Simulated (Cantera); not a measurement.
Cantera run:

```python
import numpy as np
import cantera as ct

gas_names = """
    O2 N2
""".split()
cond_names = """
    AL(cr) ALN(s) AL2O3(a)
""".split()


# ... load() reads the species with a 1 bar reference pressure and builds the phases ...
species = {s.name: s for s in load("nasa_gas.yaml", gas_names) + load("nasa_condensed.yaml", cond_names)}
T = 850
g = {n: (s.thermo.h(T) - T * s.thermo.s(T)) / (ct.gas_constant * T * np.log(10)) for n, s in species.items()}
valid = cond_names  # the entries whose range holds T


def stable(la, lb):
    # potentials (over RT ln 10) of the two non-metals from log10 p(O2) and log10 p(N2) in bar
    mu = {}
    mu["O"] = (g["O2"] + la) / 2
    mu["N"] = (g["N2"] + lb) / 2
    cost = {}
    for n in valid:
        c = species[n].composition
        cost[n] = (g[n] - sum(c.get(e, 0) * m for e, m in mu.items())) / c["Al"]
    return min(cost, key=cost.get)


results = []
for lb in [0, -1.7, -3.4, -5.1, -6.8, -8.5, -10.2, -11.8, -13.5, -15.2, -16.9, -18.6, -20.3, -22]:
    row = [stable(la, lb) for la in [-52, -48.2, -44.4, -40.6, -36.9, -33.1, -29.3, -25.5, -21.7, -17.9, -14.1, -10.4, -6.6, -2.8, 1]]
    results.append(row)
    print(f"{lb:6.1f}  " + " ".join(f"{valid.index(n):x}" for n in row))
print("key: " + ", ".join(f"{i:x} {n}" for i, n in enumerate(valid)))
```

Output:

```
   0.0  1 1 1 1 2 2 2 2 2 2 2 2 2 2 2
  -1.7  1 1 1 1 2 2 2 2 2 2 2 2 2 2 2
  -3.4  1 1 1 2 2 2 2 2 2 2 2 2 2 2 2
  -5.1  1 1 1 2 2 2 2 2 2 2 2 2 2 2 2
  -6.8  1 1 1 2 2 2 2 2 2 2 2 2 2 2 2
  -8.5  1 1 2 2 2 2 2 2 2 2 2 2 2 2 2
 -10.2  1 1 2 2 2 2 2 2 2 2 2 2 2 2 2
 -11.8  1 1 2 2 2 2 2 2 2 2 2 2 2 2 2
 -13.5  1 1 2 2 2 2 2 2 2 2 2 2 2 2 2
 -15.2  1 2 2 2 2 2 2 2 2 2 2 2 2 2 2
 -16.9  1 2 2 2 2 2 2 2 2 2 2 2 2 2 2
 -18.6  1 2 2 2 2 2 2 2 2 2 2 2 2 2 2
 -20.3  2 2 2 2 2 2 2 2 2 2 2 2 2 2 2
 -22.0  2 2 2 2 2 2 2 2 2 2 2 2 2 2 2
key: 0 AL(cr), 1 ALN(s), 2 AL2O3(a)
```

Standard-state values (1 bar) from the NASA 1993 polynomials, evaluated with Cantera.
